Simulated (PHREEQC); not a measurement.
Brine: speciation

Consider water at 25 °C with 1.9 mmol/kgw KOH and 140 mmol/kgw Na2SO4. Closed to the air; pH follows from the charge balance.

Model: ion-association model, wateq4f.dat, run in PHREEQC.

Each row changes one thing in this solution. No solid was allowed to form.

```json
[
 {"case": "as made", "pH": "11.10", "ionic strength (mol/kgw)": "0.358", "Na+ (mol/kgw)": "0.248", "SO4-2 (mol/kgw)": "0.108", "NaSO4- (mol/kgw)": "0.0318", "K+ (mol/kgw)": "0.00163", "SI of Mirabilite (Na2SO4:10H2O)": "-2.01"},
 {"case": "KOH replaced by KHCO3 at the same molality", "pH": "7.85", "ionic strength (mol/kgw)": "0.358", "Na+ (mol/kgw)": "0.248", "SO4-2 (mol/kgw)": "0.108", "NaSO4- (mol/kgw)": "0.0318", "K+ (mol/kgw)": "0.00163", "SI of Mirabilite (Na2SO4:10H2O)": "-2.01"},
 {"case": "diluted 10-fold with water", "pH": "10.20", "ionic strength (mol/kgw)": "[?]", "Na+ (mol/kgw)": "0.0271", "SO4-2 (mol/kgw)": "0.0131", "NaSO4- (mol/kgw)": "0.000869", "K+ (mol/kgw)": "0.000182", "SI of Mirabilite (Na2SO4:10H2O)": "-4.37"},
 {"case": "0.0027 mol/kgw Ca(OH)2 added", "pH": "11.68", "ionic strength (mol/kgw)": "0.361", "Na+ (mol/kgw)": "0.249", "SO4-2 (mol/kgw)": "0.107", "NaSO4- (mol/kgw)": "0.0314", "K+ (mol/kgw)": "0.00163", "SI of Mirabilite (Na2SO4:10H2O)": "-2.02"},
 {"case": "0.0035 mol/kgw LiOH added", "pH": "11.55", "ionic strength (mol/kgw)": "0.361", "Na+ (mol/kgw)": "0.248", "SO4-2 (mol/kgw)": "0.108", "NaSO4- (mol/kgw)": "[?]", "K+ (mol/kgw)": "0.00163", "SI of Mirabilite (Na2SO4:10H2O)": "-2.01"},
 {"case": "KOH replaced by KH2PO4 at the same molality", "pH": "5.06", "ionic strength (mol/kgw)": "0.358", "Na+ (mol/kgw)": "0.248", "SO4-2 (mol/kgw)": "0.108", "NaSO4- (mol/kgw)": "0.0318", "K+ (mol/kgw)": "0.00163", "SI of Mirabilite (Na2SO4:10H2O)": "-2.01"},
 {"case": "Na2SO4 from 0.14 to 0.28 mol/kgw", "pH": "11.07", "ionic strength (mol/kgw)": "0.667", "Na+ (mol/kgw)": "0.473", "SO4-2 (mol/kgw)": "0.193", "NaSO4- (mol/kgw)": "0.0871", "K+ (mol/kgw)": "0.00155", "SI of Mirabilite (Na2SO4:10H2O)": "-1.35"},
 {"case": "0.012 mol/kgw KI added", "pH": "11.10", "ionic strength (mol/kgw)": "0.367", "Na+ (mol/kgw)": "0.249", "SO4-2 (mol/kgw)": "0.107", "NaSO4- (mol/kgw)": "[?]", "K+ (mol/kgw)": "0.0120", "SI of Mirabilite (Na2SO4:10H2O)": "-2.02"}
]
```

Problem. Fill in the missing entries.

Solution. 
- diluted 10-fold with water, ionic strength (mol/kgw): 0.0404
- 0.0035 mol/kgw LiOH added, NaSO4- (mol/kgw): 0.0316
- 0.012 mol/kgw KI added, NaSO4- (mol/kgw): 0.0312

Complexes and solids missing from the database can't appear.
